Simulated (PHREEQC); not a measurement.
PHREEQC input (ion-association model, phreeqc.dat):

```
SOLUTION 1
  temp 25
  units mol/kgw
  pH 7 charge
  N(5) 0.0039
  Cl 0.135
  Al 0.045
  S(6) 6.9e-05
  Mn(2) 6.9e-05
END
```

Output (species under 1e-12 mol/kgw left out):

```
Initial solution 1.

-----------------------------Solution composition------------------------------

	Elements           Molality       Moles

	Al                4.500e-02   4.500e-02
	Cl                1.350e-01   1.350e-01
	Mn(2)             6.900e-05   6.900e-05
	N(5)              3.900e-03   3.900e-03
	S(6)              6.900e-05   6.900e-05

----------------------------Description of solution----------------------------

                                       pH  =   2.507      Charge balance
                                       pe  =   4.000
    Specific Conductance (µS/cm,  25°C)  = 12932
                        Density (g/cm³)  =   1.00249
                               Volume (L)  =   1.00376
                        Activity of water  =   0.997
                 Ionic strength (mol/kgw)  =   2.737e-01
                       Mass of water (kg)  =   1.000e+00
                 Total alkalinity (eq/kg)  =  -3.900e-03
                       Temperature (°C)  =  25.00
                  Electrical balance (eq)  =   1.118e-14
 Percent error, 100*(Cat-|An|)/(Cat+|An|)  =   0.00
                               Iterations  =  12
                                  Total H  = 1.110165e+02
                                  Total O  = 5.551825e+01

----------------------------Distribution of species----------------------------

                                               Log       Log       Log    mole V
   Species          Molality    Activity  Molality  Activity     Gamma  cm³/mol

   H+              3.957e-03   3.109e-03    -2.403    -2.507    -0.105      0.00
   OH-             4.763e-12   3.245e-12   -11.322   -11.489    -0.167     -3.35
   H2O             5.551e+01   9.968e-01     1.744    -0.001     0.000     18.07
Al            4.500e-02
   Al+3            4.488e-02   5.118e-03    -1.348    -2.291    -0.943    -40.68
   AlOH+2          5.831e-05   1.630e-05    -4.234    -4.788    -0.554    -26.85
   AlSO4+          5.813e-05   4.111e-05    -4.236    -4.386    -0.150     (0)
   Al(OH)2+        5.633e-08   4.096e-08    -7.249    -7.388    -0.138     (0)
   AlHSO4+2        3.869e-08   1.133e-08    -7.412    -7.946    -0.533     (0)
   Al(SO4)2-       4.669e-09   3.302e-09    -8.331    -8.481    -0.150     (0)
   Al(OH)3         1.817e-12   1.935e-12   -11.741   -11.713     0.027     (0)
Cl            1.350e-01
   Cl-             1.350e-01   9.346e-02    -0.870    -1.029    -0.160     18.53
   MnCl+           9.377e-06   6.739e-06    -5.028    -5.171    -0.144     -2.85
   MnCl2           2.581e-07   2.749e-07    -6.588    -6.561     0.027     85.89
   MnCl3-          9.848e-09   7.077e-09    -8.007    -8.150    -0.144     44.50
Mn(2)         6.900e-05
   Mn+2            5.935e-05   1.770e-05    -4.227    -4.752    -0.525    -17.25
   MnCl+           9.377e-06   6.739e-06    -5.028    -5.171    -0.144     -2.85
   MnCl2           2.581e-07   2.749e-07    -6.588    -6.561     0.027     85.89
   MnCl3-          9.848e-09   7.077e-09    -8.007    -8.150    -0.144     44.50
   MnSO4           7.506e-09   7.994e-09    -8.125    -8.097     0.027     22.54
   Mn(NO3)2        4.473e-10   4.764e-10    -9.349    -9.322     0.027     41.04
N(5)          3.900e-03
   NO3-            3.900e-03   2.600e-03    -2.409    -2.585    -0.176     29.98
   Mn(NO3)2        4.473e-10   4.764e-10    -9.349    -9.322     0.027     41.04
S(6)          6.900e-05
   AlSO4+          5.813e-05   4.111e-05    -4.236    -4.386    -0.150     (0)
   SO4-2           9.768e-06   2.540e-06    -5.010    -5.595    -0.585     16.37
   HSO4-           1.044e-06   7.678e-07    -5.981    -6.115    -0.133     40.72
   AlHSO4+2        3.869e-08   1.133e-08    -7.412    -7.946    -0.533     (0)
   MnSO4           7.506e-09   7.994e-09    -8.125    -8.097     0.027     22.54
   Al(SO4)2-       4.669e-09   3.302e-09    -8.331    -8.481    -0.150     (0)

------------------------------Saturation indices-------------------------------

  Phase               SI** log IAP   log K(298 K,   1 atm)

  Al(OH)3(a)       -5.57      5.23   10.80  Al(OH)3
  Gibbsite         -2.88      5.23    8.11  Al(OH)3
  H2(g)           -13.06    -16.16   -3.10  H2
  H2O(g)           -1.50     -0.00    1.50  H2O
  Hausmannite     -47.23     13.80   61.03  Mn3O4
  Manganite       -18.57      6.77   25.34  MnOOH
  O2(g)           -57.16    -60.05   -2.89  O2
  Pyrochroite     -14.94      0.26   15.20  Mn(OH)2
  Pyrolusite      -28.11     13.27   41.38  MnO2:H2O

**For a gas, SI = log10(fugacity). Fugacity = pressure * phi / 1 atm.
  For ideal gases, phi = 1.
```

Precipitation was switched off in this run. Complexes and solids missing from the database can't appear. Rows of some solids may be left out of the saturation table. The pe isn't typed and stays at its default of 4, so the indices of metals, sulfur and redox gases mean little.
